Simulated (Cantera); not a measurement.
A closed system holds: 1 mol C₂F₆, 0.012 mol F₂, held at 0.100 bar.

Equilibrium computed with Cantera from the NASA thermochemical tables; the gas is ideal and each condensed phase is pure. Candidate condensed phases: C; 13 gas species. The feed counts by its element totals alone. The tables' values for C₂F₄ are old estimates; treat these amounts as uncertain. Gases not in the tables: C₂F₆ and larger saturated fluorocarbons. The numbers say what is thermodynamically allowed, not how fast it happens. All values below are at 2400 K.

Base state: CF₄ 0.468, CF₂ 0.375, F 0.126, CF₃ 0.0276, CF 0.00299, C₂F₄ 4.46e-5, C₂F₂ 2.51e-5 (mole fractions); condensed: C(graphite).

What changes in the equilibrium state with this change: pressure from 0.100 bar to 75.0 mbar?


```json
[
 {"species": "CF₄", "before": "0.468", "after": "0.412"},
 {"species": "CF₂", "before": "0.375", "after": "0.406"},
 {"species": "F", "before": "0.126", "after": "0.152"},
 {"species": "CF₃", "before": "0.0276", "after": "0.0269"},
 {"species": "CF", "before": "0.00299", "after": "0.00359"},
 {"species": "C₂F₄", "before": "4.46e-5", "after": "3.92e-5"},
 {"species": "C₂F₂", "before": "2.51e-5", "after": "2.72e-5"},
 {"species": "C(graphite), mol", "before": "0.143", "after": "0.104"}
]
```
